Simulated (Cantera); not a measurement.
Input: 1 mol SiF4, a varied amount of C2H4, 760 mol H2, held at 133 Pa.

Equilibrium computed with Cantera from the NASA thermochemical tables; the gas is ideal and each condensed phase is pure. Candidate condensed phases: C, C6H6, C7H8, C8H18, Si, SiC; 113 gas species. The tables' values for SiF2, SiF3 are old estimates. Rates play no part.

Stable condensed phases, one row left out:

```
T in K \ n(C2H4) in mol
         0.072 0.091  0.11  0.14  0.18  0.22  0.28  0.35  0.44
   1548      A     A     A     A     A     A     A     A     A
   1498      A     A     A     A     A     A     A     A     A
   1448      A     A     A     A     A     A     A     A     B
   1398      A     A     A     A     A     A     A     A     B
   1348      A     A     A     A     A     A     A     B     B
   1298      A     A     A     A     A     A     B     B     B
   1198      A     A     A     B     B     B     B     B     B
   1148      A     B     B     B     B     B     B     B     B
   1098      B     B     B     B     B     B     B     B     B
   1048      B     B     B     B     B     B     B     B     B
```

A: SiC; B: C + SiC.

**Question.** Give the row for 1248 K.

**Answer.** 0.072: SiC; 0.091: SiC; 0.11: SiC; 0.14: SiC; 0.18: C + SiC; 0.22: C + SiC; 0.28: C + SiC; 0.35: C + SiC; 0.44: C + SiC.
